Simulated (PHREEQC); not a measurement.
PHREEQC input (ion-association model, wateq4f.dat):

```
SOLUTION 1
  temp 35
  units mol/kgw
  pH 7 charge
  S(6) 0.212
  Cu(2) 0.052
  Na 0.32
END
```

Output (species under 1e-08 mol/kgw left out):

```
Initial solution 1.

-----------------------------Solution composition------------------------------

	Elements           Molality       Moles

	Cu(2)             5.200e-02   5.200e-02
	Na                3.200e-01   3.200e-01
	S(6)              2.120e-01   2.120e-01

----------------------------Description of solution----------------------------

                                       pH  =   4.806      Charge balance
                                       pe  =   4.000
                        Activity of water  =   0.991
                 Ionic strength (mol/kgw)  =   4.824e-01
                       Mass of water (kg)  =   1.000e+00
                 Total alkalinity (eq/kg)  =   9.282e-14
                       Temperature (°C)  =  35.00
                  Electrical balance (eq)  =  -1.258e-11
 Percent error, 100*(Cat-|An|)/(Cat+|An|)  =  -0.00
                               Iterations  =   9
                                  Total H  = 1.110126e+02
                                  Total O  = 5.635432e+01

----------------------------Distribution of species----------------------------

                                               Log       Log       Log    mole V
   Species          Molality    Activity  Molality  Activity     Gamma  cm³/mol

   H+              2.051e-05   1.564e-05    -4.688    -4.806    -0.118      0.00
   H2O             5.551e+01   9.913e-01     1.744    -0.004     0.000     18.12
Cu(2)         5.200e-02
   CuSO4           2.998e-02   3.350e-02    -1.523    -1.475     0.048     (0)
   Cu+2            2.192e-02   5.416e-03    -1.659    -2.266    -0.607     (0)
   Cu2(OH)2+2      4.787e-05   1.347e-05    -4.320    -4.871    -0.551     (0)
   CuOH+           5.293e-06   3.432e-06    -5.276    -5.464    -0.188     (0)
   Cu(OH)2         4.067e-07   4.544e-07    -6.391    -6.343     0.048     (0)
Na            3.200e-01
   Na+             2.772e-01   1.954e-01    -0.557    -0.709    -0.152     (0)
   NaSO4-          4.276e-02   2.950e-02    -1.369    -1.530    -0.161     (0)
S(6)          2.120e-01
   SO4-2           1.392e-01   2.833e-02    -0.856    -1.548    -0.691     (0)
   NaSO4-          4.276e-02   2.950e-02    -1.369    -1.530    -0.161     (0)
   CuSO4           2.998e-02   3.350e-02    -1.523    -1.475     0.048     (0)
   HSO4-           8.134e-05   5.406e-05    -4.090    -4.267    -0.177     (0)

------------------------------Saturation indices-------------------------------

  Phase               SI** log IAP   log K(308 K,   1 atm)

  Antlerite         2.57     10.86    8.29  Cu3(OH)4SO4
  Brochantite       2.86     18.20   15.34  Cu4(OH)6SO4
  Chalcanthite     -1.23     -3.83   -2.61  CuSO4:5H2O
  Cu(OH)2          -0.94      7.34    8.28  Cu(OH)2
  CuOCuSO4         -7.16      3.53   10.68  CuO:CuSO4
  CuSO4            -6.39     -3.81    2.58  CuSO4
  H2(g)           -17.61    -20.80   -3.19  H2
  H2O(g)           -1.26     -0.00    1.26  H2O
  Langite           2.35     18.19   15.85  Cu4(OH)6SO4:H2O
  Mirabilite       -2.34     -3.00   -0.66  Na2SO4:10H2O
  O2(g)           -44.70    -47.66   -2.96  O2
  Tenorite          0.08      7.34    7.26  CuO
  Thenardite       -2.77     -2.97   -0.19  Na2SO4

**For a gas, SI = log10(fugacity). Fugacity = pressure * phi / 1 atm.
  For ideal gases, phi = 1.
```

This is a speciation only: nothing precipitates in the calculation. The solution is supersaturated, for example in Tenorite (slow to form), so a real one may precipitate; this is no full list. Rows of some solids may be left out of the saturation table. The pe isn't typed and stays at its default of 4, so the indices of metals, sulfur and redox gases mean little. Solids whose constants lack an enthalpy keep their 25 °C log K in the table.
